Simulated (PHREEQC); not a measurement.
Solution (20 °C): 0.13 mmol/kgw CaSO4, 0.56 mmol/kgw NaF and 0.017 mmol/kgw NaCl. Closed to the air; pH follows from the charge balance.

Computed with PHREEQC (ion-association model, wateq4f.dat).

Task: Give the saturation index SI = log(IAP/K) of Fluorite (CaF2), Gypsum (CaSO4:2H2O), before anything precipitates. Which could form?

Result: Fluorite +0.16; Gypsum -3.34. Supersaturated: Fluorite. (pH 7.20.)
